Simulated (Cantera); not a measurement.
## Fluorocarbon and chlorocarbon gases: c-C₄F₈ + H₂

Feed: 1 mol c-C₄F₈, 0.39 mol H₂, equilibrated at 1.00 bar.

Method: chemical equilibrium by Gibbs-energy minimisation in Cantera with the NASA 1993 tables (ideal gas, pure condensed phases). Candidate condensed phases: C, C₆H₆, C₇H₈, C₈H₁₈; 95 gas species. The feed counts by its element totals alone. The tables' values for C₂F₄ are old estimates; treat these amounts as uncertain. Gases not in the tables: C₂F₆ and larger saturated fluorocarbons. Equilibrium is a limit: real reactors are often held back by kinetics, nucleation or transport.

| T (°C) | log p CF₄ | log p CF₂ | log p HF | log p F | log p CF₃ | log p CF | log p C₂F₂ | n C(graphite) |
|---|---|---|---|---|---|---|---|---|
| 1677 | -0.16 | -2.22 | -0.52 | -3.20 | -2.81 | -5.64 | -7.45 | 2.19 |
| 1777 | -0.17 | -1.86 | -0.52 | -2.79 | -2.52 | -5.02 | -6.82 | 2.18 |
| 1877 | -0.18 | -1.54 | -0.53 | -2.41 | -2.26 | -4.45 | -6.25 | 2.16 |
| 1977 | -0.20 | -1.25 | -0.54 | -2.08 | -2.03 | -3.94 | -5.74 | 2.12 |
| 2077 | -0.23 | -1.00 | -0.55 | -1.77 | -1.84 | -3.47 | -5.27 | 2.06 |
| 2177 | -0.29 | -0.78 | -0.57 | -1.50 | -1.68 | -3.05 | -4.86 | 1.96 |
| 2277 | -0.38 | -0.60 | -0.60 | -1.26 | -1.56 | -2.68 | -4.51 | 1.82 |
| 2377 | -0.52 | -0.46 | -0.65 | -1.04 | -1.49 | -2.34 | -4.20 | 1.64 |
| 2477 | -0.72 | -0.37 | -0.69 | -0.87 | -1.48 | -2.05 | -3.96 | 1.44 |
| 2577 | -0.98 | -0.32 | -0.74 | -0.72 | -1.53 | -1.80 | -3.77 | 1.28 |
log p: log10 of the partial pressure in bar; n: condensed amount in mol.

From 1677 °C to 2577 °C the condensed part is C(graphite). The main C-bearing gas is CF₄ at 1677 °C and CF₂ at 2577 °C. The share of C in condensed phases is highest at 1677 °C (54.7 %) and lowest at 2577 °C (32.1 %).
